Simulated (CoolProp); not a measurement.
A single-stage vapour-compression cycle with the fluid: evaporating at 217.15 K (dew point), condensing at 282.15 K (bubble point), superheat 10 K, subcooling 2 K, compressor efficiency 0.7, no pressure losses. The same conditions are run with several fluids, on thermodynamics alone (safety and materials aside).

Values from CoolProp's reference Helmholtz-energy equation of state of each fluid (fluoroethane (R161): Wu 2012; R22: Kamei 1995; C3F8 (R218): Lemmon 2006; R1234ze(E): Thol 2016; R410A: Lemmon 2003; carbonyl sulfide: Lemmon 2006). Blends and air are pseudo-pure fits.

```
fluid                cooling COP  pressure ratio  discharge temperature (K)  refrigerating effect (kJ/kg)  volumetric capacity (kJ/m³)
-------------------  -----------  --------------  -------------------------  ----------------------------  ---------------------------
fluoroethane (R161)         1.81            14.6                      377.1                           327                          337
R22                          [?]            14.1                      384.4                           178                          389
C3F8 (R218)                 1.43            14.2                      289.1                          55.0                          217
R1234ze(E)                  1.78            20.6                      327.4                           143                          [?]
R410A                       1.73             [?]                      373.5                           194                          612
carbonyl sulfide            1.78            11.0                      424.1                           242                          602
```

Q: What belongs in the gaps?

A: 
- R22, cooling COP: 1.79
- R1234ze(E), volumetric capacity (kJ/m³): 126
- R410A, pressure ratio: 13.3
